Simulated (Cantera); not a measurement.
An adiabatic, constant-pressure homogeneous reactor starts with C₂H₄ : O₂ : N₂ = 1 : 5.66 : 67.9 (molar parts), equivalence ratio 0.53, at 1625 K and 3380 Torr. Integrator tolerance rtol = 1e-08.

Cantera simulation using GRI-Mech 3.0 (53 species, 325 reactions); the numbers are that mechanism's predictions, not measurements. GRI-Mech 3.0 was tuned for natural gas; its chemistry of ethylene as a main component is partial and can be far from experiment.

```tsv
quantity	before	after
time of steepest temperature rise	12.9 µs	65.6 µs
temperature at 6.00 s	2093 K	1838 K
equilibrium temperature	2093 K	1834 K
x(C₂H₄) at 6.00 s	<1e-12 (gas-phase equilibrium <1e-12)	<1e-12 (gas-phase equilibrium <1e-12)
x(O₂) at 6.00 s	0.0334 (gas-phase equilibrium 0.0334)	0.0353 (gas-phase equilibrium 0.0346)
x(O) at 6.00 s	0.000115 (gas-phase equilibrium 0.000115)	1.54e-5 (gas-phase equilibrium 1.48e-5)
x(C₂H₆) at 6.00 s	<1e-12 (gas-phase equilibrium <1e-12)	<1e-12 (gas-phase equilibrium <1e-12)
x(CH₂O) at 6.00 s	<1e-12 (gas-phase equilibrium <1e-12)	<1e-12 (gas-phase equilibrium <1e-12)
x(N₂O) at 6.00 s	5.35e-7 (gas-phase equilibrium 5.35e-7)	2.70e-7 (gas-phase equilibrium 2.66e-7)
```

Q: Which change was made?
A. constant volume in place of constant pressure
B. initial temperature 1625 to 1348 K
C. pressure from 3380 Torr to 15800 Torr
D. C2H4 1 to 2.8 parts

A: B, initial temperature 1625 to 1348 K
